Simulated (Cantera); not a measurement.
A Cantera script and its output.

```python
import numpy as np
import cantera as ct

gas = ct.Solution("gri30.yaml")
gas.TPX = 1025, 31000, {'C2H4': 1, 'O2': 2.73, 'N2': 10.3}
reactor = ct.IdealGasReactor(gas, energy="on", clone=False)
net = ct.ReactorNet([reactor])
net.rtol, net.atol = 1e-08, 1e-16
show = ['C2H4', 'O2', 'N2O', 'H2O2', 'CH2', 'HCN', 'CO2']
times = np.geomspace(2e-06, 3, 12)

steps = ct.SolutionArray(gas, extra=["t"])
rows = []
print(f"{'t/s':>10s}{'T/K':>9s}{'P/Pa':>11s}" + "".join(f"{s:>11s}" for s in show))
for t in times:
    while net.time < t:
        t_next = net.step()
        steps.append(gas.state, t=t_next)
    rows.append([np.interp(t, steps.t, y) for y in (steps.T, steps.P, *steps(*show).X.T)])
    print(f"{t:10.3e}{rows[-1][0]:9.1f}{rows[-1][1]:11.4g}" + "".join(f"{x:11.3e}" for x in rows[-1][2:]))
rate = np.gradient(steps.T, steps.t)
print("integrator steps:", len(steps.t))
if steps.T.max() > steps.T[0] + 200:
    print(f"time of steepest temperature rise: {steps.t[rate.argmax()]:.4e} s")
gas.TPX = 1025, 31000, {'C2H4': 1, 'O2': 2.73, 'N2': 10.3}
gas.equilibrate("UV")
print(f"equilibrium (UV): T = {gas.T:.1f} K  " + "  ".join(f"{s} {gas[s].X[0]:.3e}" for s in show))
```

Result:

```
       t/s      T/K       P/Pa       C2H4         O2        N2O       H2O2        CH2        HCN        CO2
 2.000e-06   1025.0    3.1e+04  7.128e-02  1.946e-01  2.188e-20  6.191e-32  3.931e-27  6.380e-32  2.534e-26
 7.286e-06   1025.0    3.1e+04  7.128e-02  1.946e-01  7.970e-20  8.617e-30  2.482e-26  5.881e-31  4.276e-25
 2.654e-05   1025.0    3.1e+04  7.128e-02  1.946e-01  2.903e-19  9.523e-28  1.843e-25  4.720e-30  7.927e-24
 9.670e-05   1025.0    3.1e+04  7.128e-02  1.946e-01  1.058e-18  9.926e-26  1.400e-24  3.363e-29  1.808e-22
 3.523e-04   1025.0    3.1e+04  7.128e-02  1.946e-01  3.855e-18  9.684e-24  7.879e-24  1.804e-28  3.880e-21
 1.283e-03   1025.0    3.1e+04  7.128e-02  1.946e-01  1.407e-17  9.933e-22  4.551e-23  9.704e-28  7.801e-20
 4.675e-03   1025.0    3.1e+04  7.128e-02  1.946e-01  5.211e-17  1.906e-19  4.432e-22  8.598e-27  2.229e-18
 1.703e-02   1025.0    3.1e+04  7.128e-02  1.946e-01  2.816e-16  6.537e-16  2.141e-20  3.852e-25  2.334e-16
 6.205e-02   2809.4  9.076e+04  5.622e-23  1.751e-02  4.992e-07  1.608e-07  5.162e-14  2.784e-09  5.908e-02
 2.260e-01   2809.4  9.076e+04  5.622e-23  1.751e-02  4.993e-07  1.608e-07  5.162e-14  2.785e-09  5.908e-02
 8.235e-01   2809.4  9.076e+04  5.622e-23  1.751e-02  4.993e-07  1.608e-07  5.162e-14  2.785e-09  5.908e-02
 3.000e+00   2809.4  9.076e+04  5.622e-23  1.751e-02  4.993e-07  1.608e-07  5.162e-14  2.785e-09  5.908e-02
integrator steps: 1793
time of steepest temperature rise: 5.4653e-02 s
equilibrium (UV): T = 2809.4 K  C2H4 6.144e-23  O2 1.751e-02  N2O 4.993e-07  H2O2 1.608e-07  CH2 5.473e-14  HCN 2.785e-09  CO2 5.908e-02
```

Detailed kinetics in Cantera: GRI-Mech 3.0 (53 species, 325 reactions). GRI-Mech 3.0 was tuned for natural gas; its chemistry of ethylene as a main component is partial and can be far from experiment.
